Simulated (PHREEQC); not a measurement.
Predominance of Zn at 10 °C: total Zn 8e-08 mol/kgw, Cl 0.00095, in an inert sodium salt; pH is set by adding NaOH or an inert acid, and the ionic strength runs from 0.0039 to 0.50 mol/kgw over the map. No CO2 enters from the air. The second axis is log10 of total P in mol/kgw; Zn is present as Zn, under 0.21 atm of O2. Only these solids could form: Zincite(c), Zn5(OH)8Cl2, Zn3(PO4)2:4w.  Each point names the form that holds most of the Zn.

The numbers come from PHREEQC with the ion-association model, wateq4f.dat.

```
log total P | pH from 4 to 13 in steps of 0.56
  -1.2 | 1  1  1  1  1  1  1  1  1  2  2  2  2  2  3  4  4
  -1.7 | 1  1  1  1  1  1  1  1  1  2  2  2  2  2  3  3  4
  -2.2 | 1  1  1  1  1  1  1  1  1  2  2  2  2  2  3  3  4
  -2.7 | 1  1  1  1  1  1  1  1  1  2  2  2  2  2  3  3  4
  -3.2 | 1  1  1  1  1  1  1  1  1  2  2  2  2  2  3  3  4
  -3.7 | 1  1  1  1  1  1  1  1  1  2  2  2  2  2  3  3  4
  -4.2 | 1  1  1  1  1  1  1  1  1  2  2  2  2  2  3  3  4
  -4.7 | 1  1  1  1  1  1  1  1  1  2  2  2  2  2  3  3  4
  -5.2 | 1  1  1  1  1  1  1  1  1  2  2  2  2  2  3  3  4
  -5.7 | 1  1  1  1  1  1  1  1  1  2  2  2  2  2  3  3  4
  -6.2 | 1  1  1  1  1  1  1  1  1  2  2  2  2  2  3  3  4
  -6.7 | 1  1  1  1  1  1  1  1  1  2  2  2  2  2  3  3  4
  -7.2 | 1  1  1  1  1  1  1  1  1  2  2  2  2  2  3  3  4
```

Key: 1 = Zn+2, 2 = Zn(OH)2 (aq), 3 = Zn(OH)3-, 4 = Zn(OH)4-2.

Phases and species missing from the database can't appear, and slow reactions may keep a real system off this map. H3PO4, which wateq4f.dat lacks, is added to it with the constant of phreeqc.dat. At this temperature some constants are extrapolated from 25 °C, and those without enthalpy data are left unchanged. The database has no phosphate complexes of Zn.
